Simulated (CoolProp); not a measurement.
A single-stage vapour-compression cycle with the fluid: evaporating at 225.15 K (dew point), condensing at 290.15 K (bubble point), superheat 8 K, subcooling 0 K, compressor efficiency 0.7, no pressure losses. The same conditions are run with several fluids, on thermodynamics alone (safety and materials aside).

Values from CoolProp's reference Helmholtz-energy equation of state of each fluid (isobutane: Bücker 2006; R143a: Lemmon and Jacobsen 2000; R1234yf: Lemmon 2022; dimethyl ether: Wu 2011; fluoroethane (R161): Wu 2012; R124: de Vries 1995).

| fluid | cooling COP | pressure ratio | discharge temperature (K) | refrigerating effect (kJ/kg) | volumetric capacity (kJ/m³) |
|---|---|---|---|---|---|
| isobutane | 1.84 | ___ | 327.5 | 262 | 149 |
| R143a | 1.71 | 10.4 | 335.8 | 140 | 621 |
| R1234yf | 1.72 | 13.1 | 319.7 | 115 | 285 |
| dimethyl ether | ___ | 14.3 | 367.6 | 353 | 278 |
| fluoroethane (R161) | 1.85 | ___ | 374.1 | 310 | 480 |
| R124 | 1.82 | 17.7 | 330.3 | 118 | 140 |

Q: Fill in the missing entries.

A: 
- isobutane, pressure ratio: 14.7
- dimethyl ether, cooling COP: 1.89
- fluoroethane (R161), pressure ratio: 12.1
